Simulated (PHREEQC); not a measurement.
Predominance of As at 25 °C: total As 5e-05 mol/kgw, in an inert sodium salt; pH is set by adding NaOH or an inert acid, and the ionic strength runs from 0.010 to 0.15 mol/kgw over the map. No CO2 enters from the air. The second axis is pe, inside the stability field of water, with full redox equilibrium. Only these solids could form: Arsenolite, As_native.  Each point names the form that holds most of the As.

All values are PHREEQC results (ion-association model, wateq4f.dat), not measurements.

**Question.** Which form predominates at each of these points? (1) pH 7, pe -2.5 (Eh -0.15 V); (2) pH 1, pe 17 (Eh 1.01 V); (3) pH 6, pe 6.5 (Eh 0.38 V); (4) pH 13, pe -4 (Eh -0.24 V); (5) pH 10, pe 8 (Eh 0.47 V).

**Answer.** (1) H3AsO3 (aq); (2) H3AsO4 (aq); (3) H2AsO4-; (4) AsO4-3; (5) HAsO4-2.

Phases and species missing from the database can't appear, and slow reactions may keep a real system off this map.
